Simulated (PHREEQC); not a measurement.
PHREEQC input (Pitzer model, pitzer.dat):

```
SOLUTION 1
  temp 25
  units mol/kgw
  pH 7 charge
  Cl 9
  Na 2.8
  Sr 1.2
  Mg 1.9
END
```

Output:

```
Initial solution 1.

-----------------------------Solution composition------------------------------

	Elements           Molality       Moles

	Cl                9.000e+00   9.000e+00
	Mg                1.900e+00   1.900e+00
	Na                2.800e+00   2.800e+00
	Sr                1.200e+00   1.200e+00

----------------------------Description of solution----------------------------

                                       pH  =   3.880      Charge balance
                                       pe  =   4.000
    Specific Conductance (µS/cm,  25°C)  = 171607
                        Density (g/cm³)  =   1.30158
                               Volume (L)  =   1.17916
                        Activity of water  =   0.562
                 Ionic strength (mol/kgw)  =   1.210e+01
                       Mass of water (kg)  =   1.000e+00
                 Total alkalinity (eq/kg)  =   4.102e-15
                       Temperature (°C)  =  25.00
                  Electrical balance (eq)  =   1.378e-12
 Percent error, 100*(Cat-|An|)/(Cat+|An|)  =   0.00
                               Iterations  =  18
                         Gamma iterations  =   7
                      Osmotic coefficient  =   2.14494
                         Density of water  =   0.99704
                                  Total H  = 1.110124e+02
                                  Total O  = 5.550622e+01

----------------------------Distribution of species----------------------------

                                                    MacInnes  MacInnes
                                MacInnes       Log       Log       Log    mole V
   Species          Molality    Activity  Molality  Activity     Gamma  cm³/mol

   H+              2.896e-06   1.317e-04    -5.538    -3.880     1.658      0.00
   OH-             1.573e-09   4.321e-11    -8.803   -10.364    -1.561     12.33
   H2O             5.551e+01   5.623e-01     1.744    -0.250     0.000     18.07
Cl            9.000e+00
   Cl-             9.000e+00   7.115e+00     0.954     0.852    -0.102     20.80
Mg            1.900e+00
   Mg+2            1.900e+00   4.155e+02     0.279     2.619     2.340    -15.17
   MgOH+           2.895e-06   2.754e-06    -5.538    -5.560    -0.022     (0)
Na            2.800e+00
   Na+             2.800e+00   1.850e+01     0.447     1.267     0.820      2.38
Sr            1.200e+00
   Sr+2            1.200e+00   6.062e+01     0.079     1.783     1.703      9.31

------------------------------Saturation indices-------------------------------

  Phase               SI** log IAP   log K(298 K,   1 atm)

  Bischofite       -1.77      2.82    4.59  MgCl2:6H2O
  Brucite          -7.23    -18.11  -10.88  Mg(OH)2
  H2O(g)           -1.75     -0.25    1.50  H2O
  Halite            0.54      2.12    1.58  NaCl
  MgCl2_2H2O      -10.73      3.82   14.56  MgCl2:2H2O
  MgCl2_4H2O       -3.66      3.32    6.98  MgCl2:4H2O

**For a gas, SI = log10(fugacity). Fugacity = pressure * phi / 1 atm.
  For ideal gases, phi = 1.
```

This is a speciation only: nothing precipitates in the calculation. Examples of supersaturated solids here: Halite. Others may be too. Rows of some solids may be left out of the saturation table. The pe isn't typed and stays at its default of 4, so the indices of metals, sulfur and redox gases mean little.
